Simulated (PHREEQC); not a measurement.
PHREEQC input (ion-association model, phreeqc.dat):

```
SOLUTION 1
  temp 25
  units mmol/kgw
  pH 7 charge
  S(6) 43
END
```

Output (species under 1e-12 mol/kgw left out):

```
Initial solution 1.

-----------------------------Solution composition------------------------------

	Elements           Molality       Moles

	S(6)              4.300e-02   4.300e-02

----------------------------Description of solution----------------------------

                                       pH  =   1.329      Charge balance
                                       pe  =   4.000
    Specific Conductance (µS/cm,  25°C)  = 19429
                        Density (g/cm³)  =   0.99983
                               Volume (L)  =   1.00439
                        Activity of water  =   0.998
                 Ionic strength (mol/kgw)  =   6.840e-02
                       Mass of water (kg)  =   1.000e+00
                 Total alkalinity (eq/kg)  =  -8.600e-02
                       Temperature (°C)  =  25.00
                  Electrical balance (eq)  =  -4.092e-14
 Percent error, 100*(Cat-|An|)/(Cat+|An|)  =  -0.00
                               Iterations  =   9
                                  Total H  = 1.110984e+02
                                  Total O  = 5.567822e+01

----------------------------Distribution of species----------------------------

                                               Log       Log       Log    mole V
   Species          Molality    Activity  Molality  Activity     Gamma  cm³/mol

   H+              5.570e-02   4.684e-02    -1.254    -1.329    -0.075      0.00
   H2O             5.551e+01   9.983e-01     1.744    -0.001     0.000     18.07
S(6)          4.300e-02
   HSO4-           3.030e-02   2.433e-02    -1.519    -1.614    -0.095     40.49
   SO4-2           1.270e-02   5.343e-03    -1.896    -2.272    -0.376     15.38

------------------------------Saturation indices-------------------------------

  Phase               SI** log IAP   log K(298 K,   1 atm)

  H2(g)           -10.71    -13.81   -3.10  H2
  H2O(g)           -1.50     -0.00    1.50  H2O
  O2(g)           -61.87    -64.76   -2.89  O2

**For a gas, SI = log10(fugacity). Fugacity = pressure * phi / 1 atm.
  For ideal gases, phi = 1.
```

No solid was allowed to form. Rows of some solids may be left out of the saturation table. The pe isn't typed and stays at its default of 4, so the indices of metals, sulfur and redox gases mean little.
